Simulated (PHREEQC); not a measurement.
PHREEQC input (ion-association model, phreeqc.dat):

```
SOLUTION 1
  temp 20
  units mol/kgw
  pH 7 charge
  F 0.18858
  K 0.00858
  C(4) 1 CO2(g) -3.4
END
```

Output (species under 1e-10 mol/kgw left out):

```
Initial solution 1.

-----------------------------Solution composition------------------------------

	Elements           Molality       Moles

	C(4)              1.552e-05   1.552e-05  Equilibrium with CO2(g)
	F                 1.886e-01   1.886e-01
	K                 8.580e-03   8.580e-03

----------------------------Description of solution----------------------------

                                       pH  =   1.977      Charge balance
                                       pe  =   4.000
    Specific Conductance (µS/cm,  20°C)  = 4430
                        Density (g/cm³)  =   1.00010
                               Volume (L)  =   1.00400
                        Activity of water  =   0.997
                 Ionic strength (mol/kgw)  =   2.045e-02
                       Mass of water (kg)  =   1.000e+00
                 Total alkalinity (eq/kg)  =  -1.800e-01
                       Total CO2 (mol/kg)  =   1.552e-05
                       Temperature (°C)  =  20.00
                  Electrical balance (eq)  =  -9.465e-13
 Percent error, 100*(Cat-|An|)/(Cat+|An|)  =  -0.00
                               Iterations  =  15
                                  Total H  = 1.111924e+02
                                  Total O  = 5.550625e+01

----------------------------Distribution of species----------------------------

                                               Log       Log       Log    mole V
   Species          Molality    Activity  Molality  Activity     Gamma  cm³/mol

   H+              1.187e-02   1.055e-02    -1.926    -1.977    -0.051      0.00
   H2O             5.551e+01   9.966e-01     1.744    -0.001     0.000     18.05
C(4)          1.552e-05
   CO2             1.552e-05   1.559e-05    -4.809    -4.807     0.002     34.19
   HCO3-           6.979e-10   6.111e-10    -9.156    -9.214    -0.058     24.43
F             1.886e-01
   HF              1.605e-01   1.613e-01    -0.794    -0.792     0.002     12.26
   F-              1.285e-02   1.114e-02    -1.891    -1.953    -0.062     -1.29
   HF2-            7.594e-03   6.611e-03    -2.120    -2.180    -0.060     21.91
K             8.580e-03
   K+              8.580e-03   7.442e-03    -2.067    -2.128    -0.062      8.93

------------------------------Saturation indices-------------------------------

  Phase               SI** log IAP   log K(293 K,   1 atm)

  CO2(g)           -3.40     -4.81   -1.41  CO2	 Pressure   0.0 atm, phi 1.000
  H2(g)           -11.99    -15.08   -3.09  H2
  H2O(g)           -1.64     -0.00    1.63  H2O
  O2(g)           -61.01    -63.86   -2.85  O2

**For a gas, SI = log10(fugacity). Fugacity = pressure * phi / 1 atm.
  For ideal gases, phi = 1.
```

Precipitation was switched off in this run. Species that the database lacks are ignored. Rows of some solids may be left out of the saturation table. The pe isn't typed and stays at its default of 4, so the indices of metals, sulfur and redox gases mean little. The printed conductance leaves out ions that have no diffusion coefficient in the database.
